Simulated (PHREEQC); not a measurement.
Part of a PHREEQC output (Pitzer model, pitzer.dat) (species under 1e-09 mol/kgw left out):

```
Initial solution 1.

-----------------------------Solution composition------------------------------

	Elements           Molality       Moles

	B                 4.200e-02   4.200e-02
	C(4)              5.650e-04   5.650e-04  Equilibrium with CO2(g)
	K                 3.300e-03   3.300e-03
	Si                1.100e-03   1.100e-03

----------------------------Description of solution----------------------------

                                       pH  =   8.021      Charge balance
                                       pe  =   4.000
    Specific Conductance (µS/cm,  25°C)  = 256
                        Density (g/cm³)  =   0.99832
                               Volume (L)  =   1.00459
                        Activity of water  =   0.999
                 Ionic strength (mol/kgw)  =   3.306e-03
                       Mass of water (kg)  =   1.000e+00
                 Total alkalinity (eq/kg)  =   3.300e-03
                       Total CO2 (mol/kg)  =   5.650e-04
                       Temperature (°C)  =  25.00
                  Electrical balance (eq)  =   2.770e-14
 Percent error, 100*(Cat-|An|)/(Cat+|An|)  =   0.00
                               Iterations  =   9
                         Gamma iterations  =   3
                      Osmotic coefficient  =   0.99625
                         Density of water  =   0.99704
                                  Total H  = 1.111449e+02
                                  Total O  = 5.564042e+01

----------------------------Distribution of species----------------------------

                                                    MacInnes  MacInnes
                                MacInnes       Log       Log       Log    mole V
   Species          Molality    Activity  Molality  Activity     Gamma  cm³/mol

   OH-             1.136e-06   1.061e-06    -5.944    -5.974    -0.030     -4.08
   H+              1.010e-08   9.531e-09    -7.996    -8.021    -0.025      0.00
   H2O             5.551e+01   9.992e-01     1.744    -0.000     0.000     18.07
B             4.200e-02
   B(OH)3          3.887e-02   3.883e-02    -1.410    -1.411    -0.000     39.23
   B(OH)4-         2.519e-03   2.348e-03    -2.599    -2.629    -0.031     (0)
   B3O3(OH)4-      1.993e-04   1.825e-04    -3.701    -3.739    -0.038     (0)
   B4O5(OH)4-2     2.445e-06   1.844e-06    -5.612    -5.734    -0.123     (0)
C(4)          5.650e-04
   HCO3-           5.510e-04   5.139e-04    -3.259    -3.289    -0.030     24.78
   CO2             1.076e-05   1.076e-05    -4.968    -4.968     0.000     34.43
   CO3-2           3.241e-06   2.469e-06    -5.489    -5.608    -0.118     -3.65
K             3.300e-03
   K+              3.300e-03   3.085e-03    -2.481    -2.511    -0.029      9.03
Si            1.100e-03
   H4SiO4          1.082e-03   1.082e-03    -2.966    -2.966     0.000     52.08
   H3SiO4-         1.798e-05   1.674e-05    -4.745    -4.776    -0.031     28.00

------------------------------Saturation indices-------------------------------

  Phase               SI** log IAP   log K(298 K,   1 atm)

  Boric_acid,s     -1.38     -1.41   -0.03  B(OH)3
  Chalcedony        0.59     -2.96   -3.55  SiO2
  CO2(g)           -3.50     -4.97   -1.47  CO2	 Pressure   0.0 atm, phi 1.000
  H2O(g)           -1.50     -0.00    1.50  H2O
  K2B4O7:4H2O      -8.53      5.38   13.91  K2B4O7:4H2O
  Kalicinite       -6.20    -16.14   -9.94  KHCO3
  KB5O8:4H2O       -6.21     -1.54    4.67  KB5O8:4H2O
  Quartz            1.02     -2.96   -3.98  SiO2
  SiO2(a)          -0.30     -2.96   -2.66  SiO2

**For a gas, SI = log10(fugacity). Fugacity = pressure * phi / 1 atm.
  For ideal gases, phi = 1.
```

**Question.** What share of the B does its main species hold, and what mean charge does dissolved B carry?

**Answer.** B(OH)3 holds 93 % of the B; over all its species the charge per B is -0.06.

This is a speciation only: nothing precipitates in the calculation. Rows of some solids may be left out of the saturation table. The pe isn't typed and stays at its default of 4, so the indices of metals, sulfur and redox gases mean little. The printed conductance leaves out ions that have no diffusion coefficient in the database.
